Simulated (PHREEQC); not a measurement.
Part of a PHREEQC output (ion-association model, phreeqc.dat) (species under 1e-09 mol/kgw left out):

```
Initial solution 1.

-----------------------------Solution composition------------------------------

	Elements           Molality       Moles

	Cl                3.000e-02   3.000e-02
	Cu(2)             1.500e-02   1.500e-02

----------------------------Description of solution----------------------------

                                       pH  =   4.392      Charge balance
                                       pe  =   4.000
    Specific Conductance (µS/cm,  49°C)  = 4869
                        Density (g/cm³)  =   0.99031
                               Volume (L)  =   1.01182
                        Activity of water  =   0.999
                 Ionic strength (mol/kgw)  =   4.193e-02
                       Mass of water (kg)  =   1.000e+00
                 Total alkalinity (eq/kg)  =   1.406e-15
                       Temperature (°C)  =  49.00
                  Electrical balance (eq)  =   1.674e-11
 Percent error, 100*(Cat-|An|)/(Cat+|An|)  =   0.00
                               Iterations  =   8
                                  Total H  = 1.110125e+02
                                  Total O  = 5.550626e+01

----------------------------Distribution of species----------------------------

                                               Log       Log       Log    mole V
   Species          Molality    Activity  Molality  Activity     Gamma  cm³/mol

   H+              4.739e-05   4.054e-05    -4.324    -4.392    -0.068      0.00
   OH-             1.557e-09   1.271e-09    -8.808    -8.896    -0.088     -3.54
   H2O             5.551e+01   9.993e-01     1.744    -0.000     0.000     18.23
Cl            3.000e-02
   Cl-             2.847e-02   2.331e-02    -1.546    -1.633    -0.087     18.45
   CuCl+           1.492e-03   1.225e-03    -2.826    -2.912    -0.086     -3.75
   CuCl2           1.930e-05   1.949e-05    -4.714    -4.710     0.004     51.69
   CuCl3-          2.911e-09   2.389e-09    -8.536    -8.622    -0.086     (0)
Cu(2)         1.500e-02
   Cu+2            1.344e-02   6.579e-03    -1.872    -2.182    -0.310    -26.53
   CuCl+           1.492e-03   1.225e-03    -2.826    -2.912    -0.086     -3.75
   Cu2(OH)2+2      2.262e-05   1.044e-05    -4.645    -4.981    -0.336     (0)
   CuCl2           1.930e-05   1.949e-05    -4.714    -4.710     0.004     51.69
   CuOH+           1.976e-06   1.622e-06    -5.704    -5.790    -0.086     (0)
   Cu(OH)2         8.270e-08   8.350e-08    -7.083    -7.078     0.004     (0)
   CuCl3-          2.911e-09   2.389e-09    -8.536    -8.622    -0.086     (0)

------------------------------Saturation indices-------------------------------

  Phase               SI** log IAP   log K(322 K,   1 atm)

  H2(g)           -16.89    -20.03   -3.14  H2
  H2O(g)           -0.94     -0.00    0.94  H2O
  O2(g)           -42.13    -45.15   -3.03  O2

**For a gas, SI = log10(fugacity). Fugacity = pressure * phi / 1 atm.
  For ideal gases, phi = 1.
```

Problem. What share of the Cl does its main species hold, and what mean charge does dissolved Cl carry?

Solution. Cl- holds 95 % of the Cl; over all its species the charge per Cl is -0.90.

Precipitation was switched off in this run. Constants without temperature data keep their 25 °C values here. Rows of some solids may be left out of the saturation table. The pe isn't typed and stays at its default of 4, so the indices of metals, sulfur and redox gases mean little. The printed conductance leaves out ions that have no diffusion coefficient in the database. Solids whose constants lack an enthalpy keep their 25 °C log K in the table.
